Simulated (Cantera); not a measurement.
Silicon carbide growth: CH3SiH3 + CH4 + H2

A closed system holds: 1 mol CH3SiH3, 0.42 mol CH4, a varied amount of H2, equilibrated at 0.930 bar.

These are equilibrium values from Cantera (NASA tables, ideal gas, pure condensed phases), not measurements of a reactor. Candidate condensed phases: C, C6H6, C7H8, C8H18, Si, SiC; 87 gas species. The feed counts by its element totals alone. Kinetics and transport are ignored.

Q: Map the stable condensed phases over T = 1398, 1423, 1448, 1473, 1498, 1523, 1548, 1573, 1598, 1623, 1648, 1673 K and n(H2) in mol = 21, 29, 42, 60, 85, 120, 170, 240, 350, 490, 700, 1000, 1400.

A: 
```
T in K \ n(H2) in mol
           21   29   42   60   85  120  170  240  350  490  700 1000 1400
   1673     A    A    A    A    A    A    A    A    B    B    B    B    B
   1648     A    A    A    A    A    A    A    A    B    B    B    B    B
   1623     A    A    A    A    A    A    A    A    B    B    B    B    B
   1598     A    A    A    A    A    A    A    A    B    B    B    B    B
   1573     A    A    A    A    A    A    A    B    B    B    B    B    B
   1548     A    A    A    A    A    A    A    B    B    B    B    B    B
   1523     A    A    A    A    A    A    A    B    B    B    B    B    B
   1498     A    A    A    A    A    A    B    B    B    B    B    B    B
   1473     A    A    A    A    A    A    B    B    B    B    B    B    B
   1448     A    A    A    A    A    A    B    B    B    B    B    B    B
   1423     A    A    A    A    A    B    B    B    B    B    B    B    B
   1398     A    A    A    A    A    B    B    B    B    B    B    B    B
```
A: C + SiC; B: SiC.
